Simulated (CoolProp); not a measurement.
A simple Rankine cycle with acetone: condensing at 302.15 K, boiler at 1.98 MPa, turbine inlet 493 K, turbine efficiency 0.65, pump efficiency 0.7, no recuperator. Each further row changes one setting.

Values from CoolProp's reference Helmholtz-energy equation of state, Lemmon 2006. It is a short technical equation, of lower accuracy than the large ones.

| case | thermal efficiency (%) | net work (kJ/kg) | heat in (kJ/kg) | turbine exit temperature (K) | volume ratio over the turbine |
|---|---|---|---|---|---|
| as stated | ? | ? | 778 | 379.1 | ? |
| turbine inlet 513 K | ? | 145 | 823 | 401.8 | 51.3 |
| condensing temperature 294.15 K | 18.3 | 145 | 795 | 372.1 | ? |
| boiler pressure 1.39 MPa | ? | 131 | 798 | 394.6 | 35.3 |
| turbine efficiency 0.55 | 14.6 | 114 | 778 | 392.8 | 54.4 |

### Question
What belongs in the gaps?

### Answer

- as stated, thermal efficiency (%): 17.4
- as stated, net work (kJ/kg): 135
- as stated, volume ratio over the turbine: 52.5
- turbine inlet 513 K, thermal efficiency (%): 17.6
- condensing temperature 294.15 K, volume ratio over the turbine: 72.9
- boiler pressure 1.39 MPa, thermal efficiency (%): 16.4
